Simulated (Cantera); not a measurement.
Cantera with NASA thermochemical tables; ideal gases at 1 bar, condensed phases pure. Values are per mole of reaction as written; species without (g) are pure solids or liquids, kept so even where they would boil at 1 bar. NbO: taken at fixed stoichiometry.

Problem. Between 300 and 500 K, where is each reaction favourable under standard conditions?
- 3 O2(g) + 4 NbO = 2 Nb2O5
- 2 NbO + NO2(g) = N(g) + 2 NbO2(g)
- 2 N(g) + NbO2 = NbO + N2O(g)

Solution. 
- 3 O2(g) + 4 NbO = 2 Nb2O5: ΔG° is -1963 kJ at 300 K and -1859 kJ at 500 K; it stays negative (K > 1). ΔH° is -2116 kJ and ΔS° -514 J/K at 500 K.
- 2 NbO + NO2(g) = N(g) + 2 NbO2(g): ΔG° is 768 kJ at 300 K and 695 kJ at 500 K; it stays positive (K < 1). ΔH° is 875 kJ and ΔS° 360 J/K at 500 K.
- 2 N(g) + NbO2 = NbO + N2O(g): ΔG° is -460 kJ at 300 K and -440 kJ at 500 K; it stays negative (K > 1). ΔH° is -492 kJ and ΔS° -105 J/K at 500 K.
